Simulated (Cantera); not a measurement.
Standard-state values (1 bar) from the NASA 1993 polynomials, evaluated with Cantera. Values are per mole of reaction as written; species without (g) are pure solids or liquids, kept so even where they would boil at 1 bar. ZrN: taken at fixed stoichiometry.

2 ZrO2 + 3 N2(g) → 4 NO(g) + 2 ZrN, with ΔH° = 1829.5 kJ and ΔS° = 245.2 J/K at 300 K.

**Question.** How far is the shortcut ΔG° ≈ ΔH°(300 K) − T·ΔS°(300 K) from the full temperature-dependent value at 825, 900, 975, 1050, 1125, 1200 K?

**Answer.** 
```csv
T (K),shortcut (kJ),full (kJ),difference (kJ),difference in log10 K
825,1627.2,1629.0,-1.8,0.11
900,1608.8,1611.1,-2.3,0.14
975,1590.4,1593.3,-2.9,0.16
1050,1572.0,1575.6,-3.6,0.18
1125,1553.6,1557.8,-4.2,0.20
1200,1535.2,1540.2,-4.9,0.22
```
The shortcut ignores the heat-capacity change of the reaction.
